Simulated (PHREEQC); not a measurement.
Part of a PHREEQC output (ion-association model, phreeqc.dat) (species under 1e-09 mol/kgw left out):

```
Initial solution 1.

-----------------------------Solution composition------------------------------

	Elements           Molality       Moles

	Cu(2)             3.000e-03   3.000e-03
	K                 3.800e-04   3.800e-04
	S(6)              6.390e-03   6.390e-03

----------------------------Description of solution----------------------------

                                       pH  =   2.446      Charge balance
                                       pe  =   4.000
    Specific Conductance (µS/cm,  70°C)  = 4545
                        Density (g/cm³)  =   0.97847
                               Volume (L)  =   1.02285
                        Activity of water  =   1.000
                 Ionic strength (mol/kgw)  =   1.448e-02
                       Mass of water (kg)  =   1.000e+00
                 Total alkalinity (eq/kg)  =  -6.400e-03
                       Temperature (°C)  =  70.00
                  Electrical balance (eq)  =   4.262e-11
 Percent error, 100*(Cat-|An|)/(Cat+|An|)  =   0.00
                               Iterations  =   9
                                  Total H  = 1.110188e+02
                                  Total O  = 5.553178e+01

----------------------------Distribution of species----------------------------

                                               Log       Log       Log    mole V
   Species          Molality    Activity  Molality  Activity     Gamma  cm³/mol

   H+              4.006e-03   3.577e-03    -2.397    -2.446    -0.049      0.00
   H2O             5.551e+01   9.998e-01     1.744    -0.000     0.000     18.43
Cu(2)         3.000e-03
   Cu+2            2.280e-03   1.386e-03    -2.642    -2.858    -0.216    -27.47
   CuSO4           7.204e-04   7.228e-04    -3.142    -3.141     0.001     16.49
   CuOH+           4.425e-09   3.873e-09    -8.354    -8.412    -0.058     (0)
K             3.800e-04
   K+              3.701e-04   3.233e-04    -3.432    -3.490    -0.059      9.95
   KSO4-           9.949e-06   8.764e-06    -5.002    -5.057    -0.055     34.23
S(6)          6.390e-03
   SO4-2           3.266e-03   1.950e-03    -2.486    -2.710    -0.224     16.13
   HSO4-           2.394e-03   2.097e-03    -2.621    -2.678    -0.058     41.50
   CuSO4           7.204e-04   7.228e-04    -3.142    -3.141     0.001     16.49
   KSO4-           9.949e-06   8.764e-06    -5.002    -5.057    -0.055     34.23

------------------------------Saturation indices-------------------------------

  Phase               SI** log IAP   log K(343 K,   1 atm)

  H2(g)           -13.08    -16.21   -3.14  H2
  H2O(g)           -0.52     -0.00    0.51  H2O
  O2(g)           -44.25    -47.34   -3.09  O2

**For a gas, SI = log10(fugacity). Fugacity = pressure * phi / 1 atm.
  For ideal gases, phi = 1.
```

What share of the K does its main species hold, and what mean charge does dissolved K carry?

K+ holds 97 % of the K; over all its species the charge per K is 0.95.

This is a speciation only: nothing precipitates in the calculation. Constants without temperature data keep their 25 °C values here. Rows of some solids may be left out of the saturation table. The pe isn't typed and stays at its default of 4, so the indices of metals, sulfur and redox gases mean little. Solids whose constants lack an enthalpy keep their 25 °C log K in the table.
